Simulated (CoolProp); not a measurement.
The fluid at 260.67 K and 0.401 MPa flows at 11 m/s in a round tube of 6 mm bore and 15 µm roughness, fully developed (64/Re and Nu = 3.66 if laminar; Colebrook and Gnielinski if turbulent). The same conditions are run with several fluids, on thermodynamics alone (safety and materials aside).

The numbers come from the reference Helmholtz-energy equation of state of each fluid (R152A: Outcalt 1996; ethylbenzene: Zhou 2012; R1234yf: Lemmon 2022; n-heptane: Span 2003; methanol: de Reuck 1993) in CoolProp.

Question: Rank R152A, ethylbenzene, R1234yf, n-heptane, methanol by Reynolds number, highest first.

Answer: R1234yf (344000), R152A (257000), n-heptane (75800), ethylbenzene (59300), methanol (53800)

| fluid | Darcy friction factor | pressure drop (Pa/m) | heat-transfer coefficient (W/(m² K)) | mass flow (kg/h) |
|---|---|---|---|---|
| R152A | 0.0255 | 254000 | 29300 | 1110 |
| ethylbenzene | 0.0272 | 246000 | 13100 | 1000 |
| R1234yf | 0.0253 | 310000 | 26000 | 1360 |
| n-heptane | 0.0268 | 192000 | 15000 | 796 |
| methanol | 0.0274 | 227000 | 17700 | 920 |

Transport values come from each fluid's own correlations; those of R152A, ethylbenzene, R1234yf are estimates that may be off by 10 % or more.
